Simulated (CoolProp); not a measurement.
A single-stage vapour-compression cycle with the fluid: evaporating at 314.15 K (dew point), condensing at 348.15 K (bubble point), superheat 0 K, subcooling 5 K, compressor efficiency 0.75, no pressure losses. The same conditions are run with several fluids, on thermodynamics alone (safety and materials aside).

Computed with CoolProp (reference Helmholtz-energy equation of state of each fluid (R21: Platzer 1990; propyne: Polt 1992; n-hexane: Thol 2019; R1224YDZ: Akasaka 2023; acetone: Lemmon 2006; neopentane: Lemmon 2006)). The equations of Platzer and Polt are older, rougher fits.

| fluid | cooling COP | pressure ratio | discharge temperature (K) | refrigerating effect (kJ/kg) | volumetric capacity (kJ/m³) |
|---|---|---|---|---|---|
| R21 | 6.31 | 2.50 | [?] | 189 | 2450 |
| propyne | [?] | [?] | 363.5 | 363 | 5910 |
| n-hexane | [?] | 3.17 | 348.2 | 285 | 374 |
| R1224YDZ | 6.00 | 2.58 | 348.2 | 121 | 1890 |
| acetone | [?] | 3.16 | 367.1 | 453 | 615 |
| neopentane | 5.88 | 2.37 | 348.2 | 217 | 1830 |

### Question
Some entries are withheld; supply them.

### Answer

- R21, discharge temperature (K): 368.7
- propyne, cooling COP: 5.99
- propyne, pressure ratio: 2.23
- n-hexane, cooling COP: 6.23
- acetone, cooling COP: 6.48

The compression ends wet for: n-hexane; R1224YDZ; neopentane.
